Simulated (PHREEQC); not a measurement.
# Spent oxide etchant

Consider water at 20 °C with 0.0044 mol HF, 0.0041 mol (NH4)2SiF6 and 0.0063 mol H3AsO4 per kg of water. Closed to the air; pH follows from the charge balance.

Equilibrium calculation in PHREEQC: ion-association model, wateq4f.dat.

**Question.** Give the saturation index SI = log(IAP/K) of Quartz (SiO2), Chalcedony (SiO2), SiO2(a) (SiO2), before anything precipitates. Which could form?

**Answer.** Quartz -0.35; Chalcedony -0.80; SiO2(a) -1.66. All of them are undersaturated. (pH 2.40.)

SiF6-2 is the database's only silicon fluoride.
